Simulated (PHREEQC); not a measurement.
PHREEQC input (ion-association model, phreeqc.dat):

```
SOLUTION 1
  temp 25
  units mol/kgw
  pH 7 charge
  Cl 0.0281
  K 0.0001
  Si 3.9e-06
  C(4) 1 CO2(g) -2
END
```

Output (species under 1e-10 mol/kgw left out):

```
Initial solution 1.

-----------------------------Solution composition------------------------------

	Elements           Molality       Moles

	C(4)              3.381e-04   3.381e-04  Equilibrium with CO2(g)
	Cl                2.810e-02   2.810e-02
	K                 1.000e-04   1.000e-04
	Si                3.900e-06   3.900e-06

----------------------------Description of solution----------------------------

                                       pH  =   1.610      Charge balance
                                       pe  =   4.000
    Specific Conductance (µS/cm,  25°C)  = 10697
                        Density (g/cm³)  =   0.99756
                               Volume (L)  =   1.00349
                        Activity of water  =   0.999
                 Ionic strength (mol/kgw)  =   2.810e-02
                       Mass of water (kg)  =   1.000e+00
                 Total alkalinity (eq/kg)  =  -2.800e-02
                       Total CO2 (mol/kg)  =   3.381e-04
                       Temperature (°C)  =  25.00
                  Electrical balance (eq)  =   1.168e-13
 Percent error, 100*(Cat-|An|)/(Cat+|An|)  =   0.00
                               Iterations  =  16
                                  Total H  = 1.110404e+02
                                  Total O  = 5.550691e+01

----------------------------Distribution of species----------------------------

                                               Log       Log       Log    mole V
   Species          Molality    Activity  Molality  Activity     Gamma  cm³/mol

   H+              2.800e-02   2.455e-02    -1.553    -1.610    -0.057      0.00
   H2O             5.551e+01   9.990e-01     1.744    -0.000     0.000     18.07
C(4)          3.381e-04
   CO2             3.381e-04   3.403e-04    -3.471    -3.468     0.003     34.43
   HCO3-           7.169e-09   6.159e-09    -8.145    -8.210    -0.066     24.87
   (CO2)2          2.111e-09   2.125e-09    -8.675    -8.673     0.003     68.87
Cl            2.810e-02
   Cl-             2.810e-02   2.387e-02    -1.551    -1.622    -0.071     18.20
K             1.000e-04
   K+              1.000e-04   8.487e-05    -4.000    -4.071    -0.071      9.12
Si            3.900e-06
   H4SiO4          3.900e-06   3.925e-06    -5.409    -5.406     0.003     52.08

------------------------------Saturation indices-------------------------------

  Phase               SI** log IAP   log K(298 K,   1 atm)

  Chalcedony       -1.85     -5.41   -3.55  SiO2
  CO2(g)           -2.00     -3.47   -1.47  CO2	 Pressure   0.0 atm, phi 1.000
  H2(g)           -11.27    -14.37   -3.10  H2
  H2O(g)           -1.50     -0.00    1.50  H2O
  O2(g)           -60.75    -63.64   -2.89  O2
  Quartz           -1.42     -5.41   -3.98  SiO2
  SiO2(a)          -2.69     -5.41   -2.71  SiO2
  Sylvite          -6.59     -5.69    0.90  KCl

**For a gas, SI = log10(fugacity). Fugacity = pressure * phi / 1 atm.
  For ideal gases, phi = 1.
```

This is a speciation only: nothing precipitates in the calculation. Species that the database lacks are ignored. Rows of some solids may be left out of the saturation table. The pe isn't typed and stays at its default of 4, so the indices of metals, sulfur and redox gases mean little.
